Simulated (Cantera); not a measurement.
Source: NASA polynomial tables (part measured, part estimated), evaluated in Cantera. Values are per mole of reaction as written; species without (g) are pure solids or liquids, kept so even where they would boil at 1 bar. TiC: taken at fixed stoichiometry.

Question: Between 300 and 773 K, where is each reaction favourable under standard conditions?
- 6 Cl(g) + TiC ⇌ CCl₄(g) + TiCl₂
- TiC + 3 Cl(g) ⇌ TiCl₃(g) + C
- 4 Ti + 3 CCl₄(g) ⇌ 4 TiCl₃ + 3 C

Answer: 
- 6 Cl(g) + TiC ⇌ CCl₄(g) + TiCl₂: ΔG° is -970 kJ at 300 K and -675 kJ at 773 K; it stays negative (K > 1). ΔH° is -1158 kJ and ΔS° -626 J/K at 773 K.
- TiC + 3 Cl(g) ⇌ TiCl₃(g) + C: ΔG° is -660 kJ at 300 K and -562 kJ at 773 K; it stays negative (K > 1). ΔH° is -727 kJ and ΔS° -213 J/K at 773 K.
- 4 Ti + 3 CCl₄(g) ⇌ 4 TiCl₃ + 3 C: ΔG° is -2457 kJ at 300 K and -2245 kJ at 773 K; it stays negative (K > 1). ΔH° is -2577 kJ and ΔS° -430 J/K at 773 K.
